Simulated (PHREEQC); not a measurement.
**Reverse-osmosis permeate (model solution)**

Synthetic water in mg/kgw, 25 °C, pH 6.56, pe 12.7:

```json
[
 {"constituent": "Na", "mg/kgw": "1.03"},
 {"constituent": "K", "mg/kgw": "20.4"},
 {"constituent": "Ca", "mg/kgw": "5.89"},
 {"constituent": "Mg", "mg/kgw": "0.95"},
 {"constituent": "Cl", "mg/kgw": "0.983"},
 {"constituent": "S(6) as SO4", "mg/kgw": "13"},
 {"constituent": "Alkalinity as HCO3", "mg/kgw": "38.3"},
 {"constituent": "Ba", "mg/kgw": "2.75"}
]
```

Valence states are taken as typed.

The numbers come from PHREEQC with the ion-association model, phreeqc.dat.

- ionic strength = 0.00127 mol/kgw
- specific conductance = 110 µS/cm
- charge-balance error = 2.8 %

| species | molality | activity | log γ |
|---|---|---|---|
| HCO3- | 0.000626 | 0.000602 | -0.017 |
| K+ | 0.000521 | 0.000501 | -0.017 |
| CO2 | 0.000373 | 0.000373 | 0.000 |
| Ca+2 | 0.000143 | 0.000123 | -0.069 |
| SO4-2 | 0.000131 | 0.000111 | -0.069 |
| Na+ | 4.48e-5 | 4.30e-5 | -0.017 |
| Mg+2 | 3.80e-5 | 3.25e-5 | -0.068 |
| Cl- | 2.77e-5 | 2.66e-5 | -0.017 |
| Ba+2 | 1.90e-5 | 1.62e-5 | -0.069 |
| CaSO4 | 2.43e-6 | 2.43e-6 | 0.000 |
| CaHCO3+ | 9.79e-7 | 9.42e-7 | -0.017 |
| BaSO4 | 9.06e-7 | 9.06e-7 | 0.000 |
| MgSO4 | 8.49e-7 | 8.49e-7 | 0.000 |

No solid was allowed to form. Examples of supersaturated solids here: Barite. Others may be too. Species that the database lacks are ignored.
